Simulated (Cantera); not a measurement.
Cantera run:

```python
import numpy as np
import cantera as ct

gas_names = """
    C CCL CCL2 CCL3 CCL4 CH CHCL CHCL3 CH2 CH2CL2 CH3 CH3CL CH4 C2 C2CL2 C2CL4 C2CL6 C2H C2HCL
    C2H2,acetylene C2H2,vinylidene C2H3,vinyl C2H4 C2H5 C2H6 C3 C3H3,propargyl C3H4,allene C3H4,propyne
    C3H4,cyclo- C3H5,allyl C3H6,propylene C3H6,cyclo- C3H7,n-propyl C3H7,i-propyl C3H8 C4 C4H2
    C4H4,1,3-cyclo- C4H6,butadiene C4H6,2-butyne C4H6,cyclo- C4H8,1-butene C4H8,cis2-buten
    C4H8,tr2-butene C4H8,isobutene C4H8,cyclo- C4H9,n-butyl C4H9,i-butyl C4H9,s-butyl C4H9,t-butyl
    C4H10,isobutane C4H10,n-butane C5 C5H6,1,3cyclo- C5H8,cyclo- C5H10,1-pentene C5H10,cyclo-
    C5H11,pentyl C5H11,t-pentyl C5H12,n-pentane C5H12,i-pentane CH3C(CH3)2CH3 C6H2 C6H5,phenyl C6H6
    C6H10,cyclo- C6H12,1-hexene C6H12,cyclo- C6H13,n-hexyl C7H7,benzyl C7H8 C7H14,1-heptene
    C7H15,n-heptyl C7H16,n-heptane C8H8,styrene C8H10,ethylbenz C8H16,1-octene C8H17,n-octyl
    C8H18,isooctane C8H18,n-octane C9H19,n-nonyl C10H8,naphthale C10H21,n-decyl C12H9,o-bipheny
    C12H10,bipheny CL CL2 H HCL H2 Si SiC SiC2 SiC4H12 SiCL SiCL2 SiCL3 SiCL4 SiH SiHCL3 SiH2 SiH2CL2
    SiH3 SiH3CL SiH4 Si2 Si2C Si3
""".split()
cond_names = """
    C(gr) C6H6(L) C7H8(L) C8H18(L),n-octa Si(cr) Si(L) SiC(b)
""".split()


def load(file, names, dense=False):
    # The tables refer to 1 bar. Condensed volumes are neglected.
    table = {s.name: s for s in ct.Species.list_from_file(file)}
    out = []
    for n in names:
        d = dict(table[n].input_data)
        d["thermo"] = dict(d["thermo"], **{"reference-pressure": 1e5})
        if dense:
            d["equation-of-state"] = {"model": "constant-volume", "density": "1e6 g/cm^3"}
        out.append(ct.Species.from_dict(d))
    return out


gas = ct.Solution(thermo="ideal-gas", species=load("nasa_gas.yaml", gas_names))
cond = {s.name: ct.Solution(thermo="fixed-stoichiometry", species=[s], name=s.name)
        for s in load("nasa_condensed.yaml", cond_names, dense=True)}
atoms = {
    'Si(CH3)4': {'Si': 1, 'C': 4, 'H': 12},
    'CH4': {'C': 1, 'H': 4},
    'H2': {'H': 2},
    'HCl': {'H': 1, 'CL': 1},
}
top_T = {'C(gr)': 4500, 'SiC(b)': 3050}  # K; cautious upper limits of use, not melting points


def equilibrate(T, P, feed):
    n = {}
    for name, mol in feed.items():
        for a, k in atoms[name].items():
            n[a] = n.get(a, 0.0) + k * mol
    gas.TPX = T, P, n
    mass = sum(n.values()) * gas.mean_molecular_weight
    gas.equilibrate("TP")
    valid = [c for c in cond.values() if c.min_temp <= T <= top_T.get(c.name, c.max_temp)]
    mix = ct.Mixture([(gas, mass / gas.mean_molecular_weight)] + [(c, 0.0) for c in valid])
    mix.T, mix.P = T, P
    mix.equilibrate("TP", solver="vcs", rtol=1e-11, max_steps=5000)
    return mix


results = []
feed = {'Si(CH3)4': 1, 'CH4': 0.025, 'H2': 2.5, 'HCl': 0.21}  # mol
P = 16000  # Pa
for T in [1373, 1473, 1573, 1673, 1773, 1873, 1973, 2073]:
    mix = equilibrate(T, P, feed)
    results.append((T, P, feed, dict(zip(mix.species_names, mix.species_moles))))
    x = sorted(zip(gas.X, gas.species_names), reverse=True)
    print(f"T = {T:g} K  P = {P:g} Pa  gas = {mix.phase_moles(0):.4g} mol")
    print("   x: " + "  ".join(f"{s} {v:.3e}" for v, s in x if v > 0.001))
    print("   condensed (mol): " + ("  ".join(f"{mix.phase(i).name} {mix.phase_moles(i):.4g}"
          for i in range(1, mix.n_phases) if mix.phase_moles(i) > 1e-12) or "none"))
```

It prints:

```
T = 1373 K  P = 16000 Pa  gas = 8.753 mol
   x: H2 9.752e-01  HCL 2.397e-02
   condensed (mol): C(gr) 3.018  SiC(b) 0.9999
T = 1473 K  P = 16000 Pa  gas = 8.756 mol
   x: H2 9.755e-01  HCL 2.396e-02
   condensed (mol): C(gr) 3.021  SiC(b) 0.9999
T = 1573 K  P = 16000 Pa  gas = 8.758 mol
   x: H2 9.756e-01  HCL 2.394e-02
   condensed (mol): C(gr) 3.022  SiC(b) 0.9998
T = 1673 K  P = 16000 Pa  gas = 8.76 mol
   x: H2 9.755e-01  HCL 2.391e-02
   condensed (mol): C(gr) 3.023  SiC(b) 0.9997
T = 1773 K  P = 16000 Pa  gas = 8.762 mol
   x: H2 9.751e-01  HCL 2.387e-02
   condensed (mol): C(gr) 3.022  SiC(b) 0.9996
T = 1873 K  P = 16000 Pa  gas = 8.766 mol
   x: H2 9.741e-01  HCL 2.382e-02  H 1.592e-03
   condensed (mol): C(gr) 3.019  SiC(b) 0.9995
T = 1973 K  P = 16000 Pa  gas = 8.774 mol
   x: H2 9.721e-01  HCL 2.373e-02  H 3.326e-03
   condensed (mol): C(gr) 3.014  SiC(b) 0.9992
T = 2073 K  P = 16000 Pa  gas = 8.789 mol
   x: H2 9.684e-01  HCL 2.359e-02  H 6.470e-03  C2H2,acetylene 1.187e-03
   condensed (mol): C(gr) 3.005  SiC(b) 0.9985
```

Equilibrium computed with Cantera from the NASA thermochemical tables; the gas is ideal and each condensed phase is pure. Gases not in the tables: Si2H6 and higher silanes.
